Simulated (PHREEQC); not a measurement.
A made-up water analysis in mmol/kgw, 60 °C, pH 6.86, pe 9.3: Na 104; K 1.24; Ca 6.09; Mg 10.5; Cl 141; S(6) 1.44; Alkalinity (meq/kgw) 0.029; O(0) (counted as O atoms) 0.123; Sr 0.0764.

Valence states are taken as typed.

The numbers come from PHREEQC with the ion-association model, phreeqc.dat.

Each row changes one thing in this solution. This is a speciation only: nothing precipitates in the calculation.

```csv
case,Mg+2 (mol/kgw),SO4-2 (mol/kgw),MgSO4 (mol/kgw),NaSO4- (mol/kgw),CaSO4 (mol/kgw),HCO3- (mol/kgw),SI of Celestite (SrSO4),SI of Gypsum (CaSO4:2H2O)
as made,0.0101,0.000785,0.000405,0.000148,9.72e-5,2.31e-5,-1.38,-1.70
Na from 104 to 208 mmol/kgw,0.0102,…,0.000329,0.000260,…,2.27e-5,-1.47,-1.79
temperature from 60 to 25 °C at the same typed pH,0.0103,0.000929,0.000249,0.000154,0.000104,2.61e-5,…,-1.64
Alkalinity from 0.029 to 0.0145 mmol/kgw,0.0101,0.000785,0.000405,0.000148,9.72e-5,1.03e-5,-1.38,-1.70
all concentrations times 3 at the same typed pH,0.0301,0.00188,0.00139,0.000709,0.000316,6.17e-5,-0.85,-1.16
```

What belongs in the gaps?


- Na from 104 to 208 mmol/kgw, SO4-2 (mol/kgw): 0.000769
- Na from 104 to 208 mmol/kgw, CaSO4 (mol/kgw): 7.77e-5
- temperature from 60 to 25 °C at the same typed pH, SI of Celestite (SrSO4): -1.46

Constants without temperature data keep their 25 °C values here.
